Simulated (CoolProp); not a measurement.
A simple Rankine cycle with isopentane: condensing at 315.15 K, boiler at 1.62 MPa, turbine inlet 429.9 K, turbine efficiency 0.75, pump efficiency 0.8, no recuperator. Each further row changes one setting.

Values from CoolProp's reference Helmholtz-energy equation of state, Lemmon 2006. It is a short technical equation, of lower accuracy than the large ones.

```csv
case,thermal efficiency (%),net work (kJ/kg),heat in (kJ/kg),turbine exit temperature (K),volume ratio over the turbine
as stated,12.9,67.0,521,378.7,11.6
turbine inlet 449.9 K,12.6,72.5,574,401.1,11.0
condensing temperature 307.15 K,13.9,74.8,540,374.4,14.9
boiler pressure 1.13 MPa,11.2,60.4,539,390.3,7.40
turbine efficiency 0.65,11.1,57.7,521,383.3,11.7
```
